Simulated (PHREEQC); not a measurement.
0.58 mol of Quartz (SiO2) reacts with 1 kg of water at 25 °C by the database's rate law, with 8.4 m² per mol, salt factor 1. O2 is buffered at 0.21 atm. The system is closed to CO2. No other solid was allowed to form.

Base run: PHREEQC, ion-association model, phreeqc.dat. Each further column changes one thing. The table gives dissolved Si (mol/kgw).

```csv
time (s),base,surface area ten times larger,temperature from 25 to 40 °C
3000,2.97e-10,2.97e-9,1.69e-9
7540,7.46e-10,7.46e-9,4.25e-9
18900,1.87e-9,1.87e-8,1.06e-8
47500,4.70e-9,4.70e-8,2.68e-8
189000,1.87e-8,1.87e-7,1.06e-7
475000,4.70e-8,4.69e-7,2.67e-7
1190000,1.18e-7,1.17e-6,6.69e-7
3000000,2.96e-7,2.93e-6,1.68e-6
```

 Away from 25 °C the constants follow the database's enthalpies or fits; those with neither stay at their 25 °C values.
